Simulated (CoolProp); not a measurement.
A simple Rankine cycle with R1234ze(Z): condensing at 317.15 K, boiler at 2.41 MPa, turbine inlet 417.1 K, turbine efficiency 0.65, pump efficiency 0.7, no recuperator. Each further row changes one setting.

Values from CoolProp's reference Helmholtz-energy equation of state, Akasaka 2019.

| case | thermal efficiency (%) | net work (kJ/kg) | heat in (kJ/kg) | turbine exit temperature (K) | volume ratio over the turbine |
|---|---|---|---|---|---|
| as stated | 10.2 | 26.2 | 256 | 354.2 | 8.84 |
| turbine inlet 437.1 K | 10.4 | 29.5 | 284 | 379.1 | 8.25 |
| condensing temperature 309.15 K | 11.2 | 29.8 | 267 | 348.8 | 11.3 |
| boiler pressure 1.69 MPa | 9.0 | 24.4 | 272 | 371.9 | 5.55 |
| turbine efficiency 0.55 | 8.5 | 21.8 | 256 | 358.6 | 8.98 |
